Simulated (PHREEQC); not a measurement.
Part of a PHREEQC output (ion-association model, phreeqc.dat) (species under 1e-09 mol/kgw left out):

```
Initial solution 1.

-----------------------------Solution composition------------------------------

	Elements           Molality       Moles

	F                 3.400e-03   3.400e-03
	N(-3)             3.400e-03   3.400e-03
	S(6)              5.200e-02   5.200e-02

----------------------------Description of solution----------------------------

                                       pH  =   1.277      Charge balance
                                       pe  =   4.000
    Specific Conductance (µS/cm,  25°C)  = 22162
                        Density (g/cm³)  =   1.00041
                               Volume (L)  =   1.00481
                        Activity of water  =   0.998
                 Ionic strength (mol/kgw)  =   8.095e-02
                       Mass of water (kg)  =   1.000e+00
                 Total alkalinity (eq/kg)  =  -1.040e-01
                       Temperature (°C)  =  25.00
                  Electrical balance (eq)  =   3.816e-17
 Percent error, 100*(Cat-|An|)/(Cat+|An|)  =   0.00
                               Iterations  =  10
                                  Total H  = 1.111300e+02
                                  Total O  = 5.571422e+01

----------------------------Distribution of species----------------------------

                                               Log       Log       Log    mole V
   Species          Molality    Activity  Molality  Activity     Gamma  cm³/mol

   H+              6.333e-02   5.282e-02    -1.198    -1.277    -0.079      0.00
   H2O             5.551e+01   9.979e-01     1.744    -0.001     0.000     18.07
F             3.400e-03
   HF              3.343e-03   3.406e-03    -2.476    -2.468     0.008     12.50
   F-              5.531e-05   4.300e-05    -4.257    -4.367    -0.109     -1.08
   HF2-            7.084e-07   5.620e-07    -6.150    -6.250    -0.101     22.30
N(-3)         3.400e-03
   NH4+            3.173e-03   2.420e-03    -2.498    -2.616    -0.118     18.15
   NH4SO4-         2.267e-04   1.798e-04    -3.645    -3.745    -0.101     38.04
S(6)          5.200e-02
   HSO4-           3.733e-02   2.961e-02    -1.428    -1.529    -0.101     40.51
   SO4-2           1.445e-02   5.766e-03    -1.840    -2.239    -0.399     15.47
   NH4SO4-         2.267e-04   1.798e-04    -3.645    -3.745    -0.101     38.04

------------------------------Saturation indices-------------------------------

  Phase               SI** log IAP   log K(298 K,   1 atm)

  H2(g)           -10.60    -13.70   -3.10  H2
  H2O(g)           -1.50     -0.00    1.50  H2O
  NH3(g)          -12.38    -10.58    1.80  NH3
  O2(g)           -62.08    -64.97   -2.89  O2

**For a gas, SI = log10(fugacity). Fugacity = pressure * phi / 1 atm.
  For ideal gases, phi = 1.
```

Task: What share of the F does its main species hold, and what mean charge does dissolved F carry?

Result: HF holds 98 % of the F; over all its species the charge per F is -0.02.

This is a speciation only: nothing precipitates in the calculation. Complexes and solids missing from the database can't appear. Rows of some solids may be left out of the saturation table. The pe isn't typed and stays at its default of 4, so the indices of metals, sulfur and redox gases mean little.
